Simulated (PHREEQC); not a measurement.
PHREEQC input (ion-association model, phreeqc.dat):

```
SOLUTION 1
  temp 25
  units mg/kgw
  pH 2.56
  pe 13
  Na 14.4
  K 25.5
  Ca 186
  Mg 23.5
  Cl 142
  S(6) 673 as SO4
  Cu(2) 0.0893
  F 0.455
END
```

Output (species under 1e-08 mol/kgw left out):

```
Initial solution 1.

-----------------------------Solution composition------------------------------

	Elements           Molality       Moles

	Ca                4.641e-03   4.641e-03
	Cl                4.005e-03   4.005e-03
	Cu(2)             1.405e-06   1.405e-06
	F                 2.395e-05   2.395e-05
	K                 6.521e-04   6.521e-04
	Mg                9.666e-04   9.666e-04
	Na                6.264e-04   6.264e-04
	S(6)              7.006e-03   7.006e-03

----------------------------Description of solution----------------------------

                                       pH  =   2.560
                                       pe  =  13.000
    Specific Conductance (µS/cm,  25°C)  = 2420
                        Density (g/cm³)  =   0.99799
                               Volume (L)  =   1.00308
                        Activity of water  =   1.000
                 Ionic strength (mol/kgw)  =   2.300e-02
                       Mass of water (kg)  =   1.000e+00
                 Total alkalinity (eq/kg)  =  -4.003e-03
                       Temperature (°C)  =  25.00
                  Electrical balance (eq)  =  -1.542e-03
 Percent error, 100*(Cat-|An|)/(Cat+|An|)  =  -5.58
                               Iterations  =   4
                                  Total H  = 1.110164e+02
                                  Total O  = 5.553424e+01

----------------------------Distribution of species----------------------------

                                               Log       Log       Log    mole V
   Species          Molality    Activity  Molality  Activity     Gamma  cm³/mol

   H+              3.115e-03   2.754e-03    -2.507    -2.560    -0.053      0.00
   H2O             5.551e+01   9.997e-01     1.744    -0.000     0.000     18.07
Ca            4.641e-03
   Ca+2            3.620e-03   2.064e-03    -2.441    -2.685    -0.244    -17.79
   CaSO4           1.000e-03   1.005e-03    -3.000    -2.998     0.002      7.50
   CaHSO4+         2.107e-05   1.820e-05    -4.676    -4.740    -0.064     (0)
Cl            4.005e-03
   Cl-             4.005e-03   3.448e-03    -2.397    -2.462    -0.065     18.19
Cu(2)         1.405e-06
   Cu+2            1.058e-06   6.116e-07    -5.975    -6.214    -0.238    -26.27
   CuSO4           3.402e-07   3.420e-07    -6.468    -6.466     0.002     13.09
F             2.395e-05
   HF              1.855e-05   1.865e-05    -4.732    -4.729     0.002     12.50
   F-              5.255e-06   4.515e-06    -5.279    -5.345    -0.066     -1.20
   MgF+            1.407e-07   1.217e-07    -6.852    -6.915    -0.063    -10.49
K             6.521e-04
   K+              6.400e-04   5.503e-04    -3.194    -3.259    -0.066      9.11
   KSO4-           1.218e-05   1.059e-05    -4.914    -4.975    -0.061     34.22
Mg            9.666e-04
   Mg+2            7.060e-04   4.079e-04    -3.151    -3.389    -0.238    -21.48
   MgSO4           2.605e-04   2.619e-04    -3.584    -3.582     0.002      5.84
   MgF+            1.407e-07   1.217e-07    -6.852    -6.915    -0.063    -10.49
Na            6.264e-04
   Na+             6.179e-04   5.352e-04    -3.209    -3.271    -0.062     -1.31
   NaSO4-          8.453e-06   7.346e-06    -5.073    -5.134    -0.061     14.79
S(6)          7.006e-03
   SO4-2           4.854e-03   2.738e-03    -2.314    -2.562    -0.249     14.97
   CaSO4           1.000e-03   1.005e-03    -3.000    -2.998     0.002      7.50
   HSO4-           8.490e-04   7.333e-04    -3.071    -3.135    -0.064     40.39
   MgSO4           2.605e-04   2.619e-04    -3.584    -3.582     0.002      5.84
   CaHSO4+         2.107e-05   1.820e-05    -4.676    -4.740    -0.064     (0)
   KSO4-           1.218e-05   1.059e-05    -4.914    -4.975    -0.061     34.22
   NaSO4-          8.453e-06   7.346e-06    -5.073    -5.134    -0.061     14.79
   CuSO4           3.402e-07   3.420e-07    -6.468    -6.466     0.002     13.09

------------------------------Saturation indices-------------------------------

  Phase               SI** log IAP   log K(298 K,   1 atm)

  Fluorite         -2.78    -13.38  -10.60  CaF2
  Gypsum           -0.67     -5.25   -4.58  CaSO4:2H2O
  H2(g)           -31.17    -34.27   -3.10  H2
  H2O(g)           -1.50     -0.00    1.50  H2O
  Halite           -7.30     -5.73    1.57  NaCl
  O2(g)           -20.95    -23.84   -2.89  O2
  Sylvite          -6.62     -5.72    0.90  KCl

**For a gas, SI = log10(fugacity). Fugacity = pressure * phi / 1 atm.
  For ideal gases, phi = 1.
```

Precipitation was switched off in this run. Rows of some solids may be left out of the saturation table.
